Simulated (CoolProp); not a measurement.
A single-stage vapour-compression cycle with the fluid: evaporating at 290.15 K (dew point), condensing at 333.15 K (bubble point), superheat 8 K, subcooling 2 K, compressor efficiency 0.8, no pressure losses. The same conditions are run with several fluids, on thermodynamics alone (safety and materials aside).

Values from CoolProp's reference Helmholtz-energy equation of state of each fluid (R1132(E): Akasaka 2024; R236FA: Pan 2012; the fluoroketone C6F12O (FK-5-1-12): McLinden 2015; tetrahydrofuran: Fiedler 2023; R1234ze(Z): Akasaka 2019; propylene: Lemmon 2013).

```csv
fluid,cooling COP,pressure ratio,discharge temperature (K),refrigerating effect (kJ/kg),volumetric capacity (kJ/m³)
R1132(E),3.66,2.79,362.0,153,6440
R236FA,4.23,3.70,336.9,105,1420
the fluoroketone C6F12O (FK-5-1-12),3.88,5.12,333.1,58.3,217
tetrahydrofuran,4.87,5.53,365.7,387,170
R1234ze(Z),4.57,3.87,347.6,164,1060
propylene,3.98,2.69,354.4,248,4680
```

The compression ends wet for: the fluoroketone C6F12O (FK-5-1-12).
